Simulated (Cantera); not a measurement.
What does this Cantera script print?

```python
import numpy as np
import cantera as ct

gas_names = """
    C CH CH2 CH3 CH2OH CH3O CH4 CH3OH CO CO2 COOH C2 C2H CHCO,ketyl C2H2,acetylene C2H2,vinylidene
    CH2CO,ketene C2H3,vinyl CH3CO,acetyl C2H4 C2H4O,ethylen CH3CHO,ethanal CH3COOH (HCOOH)2 C2H5 C2H6
    CH3OCH3 C2H5OH C2O C3 C3H3,propargyl C3H4,allene C3H4,propyne C3H4,cyclo- C3H5,allyl C3H6,propylene
    C3H6,cyclo- C3H6O C3H7,n-propyl C3H7,i-propyl C3H8 C3H8O,1propanol C3H8O,2propanol C3O2 C4 C4H2
    C4H4,1,3-cyclo- C4H6,butadiene C4H6,2-butyne C4H6,cyclo- C4H8,1-butene C4H8,cis2-buten
    C4H8,tr2-butene C4H8,isobutene C4H8,cyclo- (CH3COOH)2 C4H9,n-butyl C4H9,i-butyl C4H9,s-butyl
    C4H9,t-butyl C4H10,isobutane C4H10,n-butane C5 C5H6,1,3cyclo- C5H8,cyclo- C5H10,1-pentene
    C5H10,cyclo- C5H11,pentyl C5H11,t-pentyl C5H12,n-pentane C5H12,i-pentane CH3C(CH3)2CH3 C6H2
    C6H5,phenyl C6H5O,phenoxy C6H6 C6H5OH,phenol C6H10,cyclo- C6H12,1-hexene C6H12,cyclo- C6H13,n-hexyl
    C7H7,benzyl C7H8 C7H8O,cresol C7H14,1-heptene C7H15,n-heptyl C7H16,n-heptane C8H8,styrene
    C8H10,ethylbenz C8H16,1-octene C8H17,n-octyl C8H18,isooctane C8H18,n-octane C9H19,n-nonyl
    C10H8,naphthale C10H21,n-decyl C12H9,o-bipheny C12H10,bipheny H HCO HO2 H2 HCHO,formaldehy HCOOH H2O
    H2O2 O OH O2 O3 Si SiC SiC2 SiC4H12 SiH SiH2 SiH3 SiH4 SiO SiO2 Si2 Si2C Si3
""".split()
cond_names = """
    C(gr) C6H6(L) C7H8(L) C8H18(L),n-octa H2O(s) H2O(L) Si(cr) Si(L) SiC(b) SiO2(Lqz) SiO2(hqz) SiO2(L)
""".split()


def load(file, names, dense=False):
    # The tables refer to 1 bar. Condensed volumes are neglected.
    table = {s.name: s for s in ct.Species.list_from_file(file)}
    out = []
    for n in names:
        d = dict(table[n].input_data)
        d["thermo"] = dict(d["thermo"], **{"reference-pressure": 1e5})
        if dense:
            d["equation-of-state"] = {"model": "constant-volume", "density": "1e6 g/cm^3"}
        out.append(ct.Species.from_dict(d))
    return out


gas = ct.Solution(thermo="ideal-gas", species=load("nasa_gas.yaml", gas_names))
cond = {s.name: ct.Solution(thermo="fixed-stoichiometry", species=[s], name=s.name)
        for s in load("nasa_condensed.yaml", cond_names, dense=True)}
atoms = {
    'SiC': {'Si': 1, 'C': 1},
    'O2': {'O': 2},
    'H2': {'H': 2},
}
top_T = {'C(gr)': 4500, 'SiC(b)': 3050}  # K; cautious upper limits of use, not melting points


def equilibrate(T, P, feed):
    n = {}
    for name, mol in feed.items():
        for a, k in atoms[name].items():
            n[a] = n.get(a, 0.0) + k * mol
    gas.TPX = T, P, n
    mass = sum(n.values()) * gas.mean_molecular_weight
    gas.equilibrate("TP")
    valid = [c for c in cond.values() if c.min_temp <= T <= top_T.get(c.name, c.max_temp)]
    mix = ct.Mixture([(gas, mass / gas.mean_molecular_weight)] + [(c, 0.0) for c in valid])
    mix.T, mix.P = T, P
    mix.equilibrate("TP", solver="vcs", rtol=1e-11, max_steps=5000)
    return mix


results = []
P = 1000  # Pa
for T in [1148, 1248, 1348, 1448, 1548, 1648, 1748, 1848, 1948, 2048, 2148, 2248]:
    for m in [0.0087, 0.021, 0.049, 0.12, 0.28, 0.67, 1.6]:
        feed = {'SiC': 1, 'O2': m, 'H2': 10}  # mol
        mix = equilibrate(T, P, feed)
        results.append((T, P, feed, dict(zip(mix.species_names, mix.species_moles))))

for T, P, feed, n in results:
    print(f"{T:7g} {feed['O2']:10.4g}  " + (" + ".join(c for c in cond_names if n.get(c, 0) > 1e-12) or "gas only"))
```

Output:

```
   1148     0.0087  SiC(b) + SiO2(hqz)
   1148      0.021  SiC(b) + SiO2(hqz)
   1148      0.049  C(gr) + SiC(b) + SiO2(hqz)
   1148       0.12  C(gr) + SiC(b) + SiO2(hqz)
   1148       0.28  C(gr) + SiC(b) + SiO2(hqz)
   1148       0.67  C(gr) + SiC(b) + SiO2(hqz)
   1148        1.6  SiO2(hqz)
   1248     0.0087  SiC(b) + SiO2(hqz)
   1248      0.021  SiC(b) + SiO2(hqz)
   1248      0.049  SiC(b) + SiO2(hqz)
   1248       0.12  SiC(b) + SiO2(hqz)
   1248       0.28  C(gr) + SiC(b) + SiO2(hqz)
   1248       0.67  C(gr) + SiC(b) + SiO2(hqz)
   1248        1.6  SiO2(hqz)
   1348     0.0087  SiC(b) + SiO2(hqz)
   1348      0.021  SiC(b) + SiO2(hqz)
   1348      0.049  SiC(b) + SiO2(hqz)
   1348       0.12  SiC(b) + SiO2(hqz)
   1348       0.28  SiC(b) + SiO2(hqz)
   1348       0.67  SiC(b) + SiO2(hqz)
   1348        1.6  SiO2(hqz)
   1448     0.0087  SiC(b)
   1448      0.021  SiC(b)
   1448      0.049  SiC(b)
   1448       0.12  SiC(b) + SiO2(hqz)
   1448       0.28  SiC(b) + SiO2(hqz)
   1448       0.67  SiC(b) + SiO2(hqz)
   1448        1.6  SiO2(hqz)
   1548     0.0087  SiC(b)
   1548      0.021  SiC(b)
   1548      0.049  SiC(b)
   1548       0.12  SiC(b)
   1548       0.28  SiC(b)
   1548       0.67  SiC(b) + SiO2(hqz)
   1548        1.6  SiO2(hqz)
   1648     0.0087  SiC(b)
   1648      0.021  SiC(b)
   1648      0.049  SiC(b)
   1648       0.12  SiC(b)
   1648       0.28  SiC(b)
   1648       0.67  SiC(b)
   1648        1.6  SiO2(hqz)
   1748     0.0087  SiC(b)
   1748      0.021  SiC(b)
   1748      0.049  SiC(b)
   1748       0.12  SiC(b)
   1748       0.28  SiC(b)
   1748       0.67  SiC(b)
   1748        1.6  SiO2(L)
   1848     0.0087  SiC(b)
   1848      0.021  SiC(b)
   1848      0.049  SiC(b)
   1848       0.12  SiC(b)
   1848       0.28  SiC(b)
   1848       0.67  SiC(b)
   1848        1.6  SiO2(L)
   1948     0.0087  SiC(b)
   1948      0.021  SiC(b)
   1948      0.049  SiC(b)
   1948       0.12  SiC(b)
   1948       0.28  SiC(b)
   1948       0.67  SiC(b)
   1948        1.6  SiO2(L)
   2048     0.0087  SiC(b)
   2048      0.021  SiC(b)
   2048      0.049  SiC(b)
   2048       0.12  SiC(b)
   2048       0.28  SiC(b)
   2048       0.67  SiC(b)
   2048        1.6  gas only
   2148     0.0087  SiC(b)
   2148      0.021  SiC(b)
   2148      0.049  SiC(b)
   2148       0.12  SiC(b)
   2148       0.28  SiC(b)
   2148       0.67  SiC(b)
   2148        1.6  gas only
   2248     0.0087  SiC(b)
   2248      0.021  SiC(b)
   2248      0.049  SiC(b)
   2248       0.12  SiC(b)
   2248       0.28  SiC(b)
   2248       0.67  SiC(b)
   2248        1.6  gas only
```

Method: chemical equilibrium by Gibbs-energy minimisation in Cantera with the NASA 1993 tables (ideal gas, pure condensed phases). Mutual solubility and eutectic melting of coexisting phases are not modelled. The tables hold silica as quartz up to 1696 K and as liquid above; real silica turns to tridymite and cristobalite and melts near 1996 K.
